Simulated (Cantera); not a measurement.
Feed: 1 mol CF₄, 8.6 mol H₂, equilibrated at 2850 K and 1330 Pa.

Cantera equilibrium calculation (NASA polynomials, part measured and part estimated; ideal gas, pure solids and liquids). Candidate condensed phases: C, C₆H₆, C₇H₈, C₈H₁₈; 95 gas species. Equilibrium is a limit: real reactors are often held back by kinetics, nucleation or transport.

Base state: H 0.429, HF 0.291, H₂ 0.259, C₂H₂ (acetylene) 0.0102, C₃ 0.00433, C₂H 0.00231, F 0.00224, C 0.000846 (mole fractions); condensed: C(graphite).

### Question
What changes in the equilibrium state with this change: H₂ from 8.6 to 0.3 mol?

### Answer
```csv
species,before,after
F,0.00224,0.691
HF,0.291,0.161
CF₂,8.77e-7,0.0837
H,0.429,0.000768
H₂,0.259,8.32e-7
C₂H₂ (acetylene),0.0102,3.27e-8
CF,0.000186,0.0575
CF₃,<1e-9,0.000249
C₄H₂,0.000167,<1e-9
CF₄,<1e-9,4.32e-5
C₂F₂,<1e-9,3.00e-5
C₂H₂ (vinylidene),2.23e-5,<1e-9
"C(graphite), mol",0.442,0.419
```

### Question
What changes in the equilibrium state with this change: H₂ from 8.6 to 0.11 mol?

### Answer
```
species              before     after
-----------------  --------  --------
F                   0.00224     0.767
CF₂                 8.77e-7     0.103
CF                 0.000186    0.0638
H                     0.429  0.000259
H₂                    0.259   9.44e-8
C₂H₂ (acetylene)     0.0102   3.71e-9
HF                    0.291    0.0601
CF₃                   <1e-9  0.000340
C₄H₂               0.000167     <1e-9
CF₄                   <1e-9   6.54e-5
C₂F₂                  <1e-9   3.69e-5
C₂H₂ (vinylidene)   2.23e-5     <1e-9
C(graphite), mol      0.442     0.336
```
